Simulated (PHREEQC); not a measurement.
A solution holds 0.048 mol/kgw Na2HAsO4, at 25 °C. It is in equilibrium with CO2 at log p = -3.4 (atm). Otherwise closed; pH follows from the charge balance.

Computed with PHREEQC (ion-association model, wateq4f.dat).

This is a speciation only: nothing precipitates in the calculation.

Task: Order these C species by the share of C that they hold, largest first: CO2, NaHCO3, HCO3-, NaCO3-, CO3-2.

Result: HCO3- (93 %), NaHCO3 (2.9 %), CO3-2 (1.8 %), NaCO3- (1.1 %), CO2 (0.86 %)

The pH is 8.26 and the ionic strength 0.142 mol/kgw.
